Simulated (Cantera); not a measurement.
Standard-state values (1 bar) from the NASA 1993 polynomials, evaluated with Cantera. Values are per mole of reaction as written; species without (g) are pure solids or liquids, kept so even where they would boil at 1 bar.

### Question
Between 300 and 2873 K, where is each reaction favourable under standard conditions?
- 3 Ti3O5 = 9 Ti + 5 O3(g)

### Answer
- 3 Ti3O5 = 9 Ti + 5 O3(g): ΔG° is 7762 kJ at 300 K and 5549 kJ at 2873 K; it stays positive (K < 1). ΔH° is 7578 kJ and ΔS° 706 J/K at 2873 K.
